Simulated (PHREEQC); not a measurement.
Part of a PHREEQC output (ion-association model, wateq4f.dat) (species under 1e-09 mol/kgw left out):

```
Initial solution 1.

-----------------------------Solution composition------------------------------

	Elements           Molality       Moles

	Cl                2.262e-01   2.262e-01
	Mn(2)             3.100e-04   3.100e-04
	Na                6.160e-03   6.160e-03
	S(6)              3.100e-04   3.100e-04

----------------------------Description of solution----------------------------

                                       pH  =   0.760      Charge balance
                                       pe  =   4.000
                        Activity of water  =   0.992
                 Ionic strength (mol/kgw)  =   2.267e-01
                       Mass of water (kg)  =   1.000e+00
                 Total alkalinity (eq/kg)  =  -2.200e-01
                       Temperature (°C)  =  30.00
                  Electrical balance (eq)  =  -1.248e-17
 Percent error, 100*(Cat-|An|)/(Cat+|An|)  =  -0.00
                               Iterations  =   9
                                  Total H  = 1.112324e+02
                                  Total O  = 5.550746e+01

----------------------------Distribution of species----------------------------

                                               Log       Log       Log    mole V
   Species          Molality    Activity  Molality  Activity     Gamma  cm³/mol

   H+              2.197e-01   1.739e-01    -0.658    -0.760    -0.102      0.00
   H2O             5.551e+01   9.923e-01     1.744    -0.003     0.000     18.09
Cl            2.262e-01
   Cl-             2.261e-01   1.583e-01    -0.646    -0.801    -0.155     (0)
   MnCl+           6.641e-05   4.841e-05    -4.178    -4.315    -0.137     (0)
   MnCl2           3.175e-06   3.345e-06    -5.498    -5.476     0.023     (0)
   MnCl3-          2.001e-07   1.459e-07    -6.699    -6.836    -0.137     (0)
Mn(2)         3.100e-04
   Mn+2            2.401e-04   7.506e-05    -3.620    -4.125    -0.505     (0)
   MnCl+           6.641e-05   4.841e-05    -4.178    -4.315    -0.137     (0)
   MnCl2           3.175e-06   3.345e-06    -5.498    -5.476     0.023     (0)
   MnCl3-          2.001e-07   1.459e-07    -6.699    -6.836    -0.137     (0)
   MnSO4           1.440e-07   1.517e-07    -6.842    -6.819     0.023     (0)
Na            6.160e-03
   Na+             6.160e-03   4.529e-03    -2.210    -2.344    -0.134     (0)
   NaSO4-          3.288e-07   2.423e-07    -6.483    -6.616    -0.133     (0)
S(6)          3.100e-04
   HSO4-           2.721e-04   1.955e-04    -3.565    -3.709    -0.144     (0)
   SO4-2           3.742e-05   1.034e-05    -4.427    -4.985    -0.558     (0)
   NaSO4-          3.288e-07   2.423e-07    -6.483    -6.616    -0.133     (0)
   MnSO4           1.440e-07   1.517e-07    -6.842    -6.819     0.023     (0)

------------------------------Saturation indices-------------------------------

  Phase               SI** log IAP   log K(303 K,   1 atm)

  Birnessite      -36.69      6.91   43.60  MnO2
  H2(g)            -9.52    -12.69   -3.17  H2
  H2O(g)           -1.39     -0.00    1.38  H2O
  Halite           -4.74     -3.14    1.59  NaCl
  Hausmannite     -58.12      1.69   59.81  Mn3O4
  Manganite       -23.19      2.15   25.34  MnOOH
  Mirabilite       -8.82     -9.71   -0.88  Na2SO4:10H2O
  MnCl2:4H2O       -8.66     -5.74    2.92  MnCl2:4H2O
  MnSO4           -11.59     -9.11    2.48  MnSO4
  Nsutite         -35.66      6.91   42.56  MnO2
  O2(g)           -62.49    -65.42   -2.93  O2
  Pyrochroite     -17.81     -2.61   15.20  Mn(OH)2
  Pyrolusite      -33.69      6.91   40.59  MnO2
  Thenardite       -9.49     -9.67   -0.19  Na2SO4

**For a gas, SI = log10(fugacity). Fugacity = pressure * phi / 1 atm.
  For ideal gases, phi = 1.
```

Question: What share of the S does its main species hold, and what mean charge does dissolved S carry?

Answer: HSO4- holds 88 % of the S; over all its species the charge per S is -1.12.

No solid was allowed to form. Complexes and solids missing from the database can't appear. Rows of some solids may be left out of the saturation table. The pe isn't typed and stays at its default of 4, so the indices of metals, sulfur and redox gases mean little.
